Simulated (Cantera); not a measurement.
An isothermal, constant-pressure homogeneous reactor starts with 1.98 % C₂H₆, 3.95 % O₂, 94.1 % N₂, equivalence ratio 1.8, at 1050 K and 7500 Torr.

Computed with Cantera and GRI-Mech 3.0 (53 species, 325 reactions). The temperature is held fixed by assumption; the heat of reaction is taken as removed at once.

**Question.** Predict: x(C₂H₆) at 3.00 s; x(O₂) at 3.00 s; x(CO) at 3.00 s; x(H) at 3.00 s.

**Answer.** 
```
Item                                                  Result
-----------------  -----------------------------------------
x(C₂H₆) at 3.00 s  0.000184 (gas-phase equilibrium 1.43e-11)
x(O₂) at 3.00 s       1.40e-8 (gas-phase equilibrium <1e-12)
x(CO) at 3.00 s        0.0256 (gas-phase equilibrium 0.0218)
x(H) at 3.00 s      2.46e-9 (gas-phase equilibrium 4.83e-10)
```
